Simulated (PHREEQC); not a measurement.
PHREEQC input (ion-association model, phreeqc.dat):

```
SOLUTION 1
  temp 35
  units mol/kgw
  pH 7 charge
  F 0.074064
  K 6.4e-05
  P 0.0035
  Br 0.015
END
```

Output (species under 1e-10 mol/kgw left out):

```
Initial solution 1.

-----------------------------Solution composition------------------------------

	Elements           Molality       Moles

	Br                1.500e-02   1.500e-02
	F                 7.406e-02   7.406e-02
	K                 6.400e-05   6.400e-05
	P                 3.500e-03   3.500e-03

----------------------------Description of solution----------------------------

                                       pH  =   1.765      Charge balance
                                       pe  =   4.000
    Specific Conductance (µS/cm,  35°C)  = 9071
                        Density (g/cm³)  =   0.99562
                               Volume (L)  =   1.00745
                        Activity of water  =   0.998
                 Ionic strength (mol/kgw)  =   1.938e-02
                       Mass of water (kg)  =   1.000e+00
                 Total alkalinity (eq/kg)  =  -9.250e-02
                       Temperature (°C)  =  35.00
                  Electrical balance (eq)  =  -2.930e-15
 Percent error, 100*(Cat-|An|)/(Cat+|An|)  =  -0.00
                               Iterations  =  10
                                  Total H  = 1.111119e+02
                                  Total O  = 5.552022e+01

----------------------------Distribution of species----------------------------

                                               Log       Log       Log    mole V
   Species          Molality    Activity  Molality  Activity     Gamma  cm³/mol

   H+              1.932e-02   1.717e-02    -1.714    -1.765    -0.051      0.00
   H2O             5.551e+01   9.981e-01     1.744    -0.001     0.000     18.12
Br            1.500e-02
   Br-             1.500e-02   1.296e-02    -1.824    -1.887    -0.064     25.01
F             7.406e-02
   HF              6.994e-02   7.025e-02    -1.155    -1.153     0.002     12.90
   F-              2.621e-03   2.271e-03    -2.582    -2.644    -0.062     -1.18
   HF2-            7.511e-04   6.535e-04    -3.124    -3.185    -0.060     22.52
K             6.400e-05
   K+              6.400e-05   5.549e-05    -4.194    -4.256    -0.062      9.38
P             3.500e-03
   H3PO4           2.492e-03   2.503e-03    -2.603    -2.602     0.002     47.88
   H2PO4-          1.008e-03   8.823e-04    -2.996    -3.054    -0.058     33.10
   HPO4-2          5.787e-09   3.368e-09    -8.238    -8.473    -0.235      6.75

------------------------------Saturation indices-------------------------------

  Phase               SI** log IAP   log K(308 K,   1 atm)

  H2(g)           -11.60    -14.72   -3.12  H2
  H2O(g)           -1.26     -0.00    1.26  H2O
  O2(g)           -56.86    -59.81   -2.96  O2

**For a gas, SI = log10(fugacity). Fugacity = pressure * phi / 1 atm.
  For ideal gases, phi = 1.
```

No solid was allowed to form. Complexes and solids missing from the database can't appear. Rows of some solids may be left out of the saturation table. The pe isn't typed and stays at its default of 4, so the indices of metals, sulfur and redox gases mean little. Solids whose constants lack an enthalpy keep their 25 °C log K in the table.
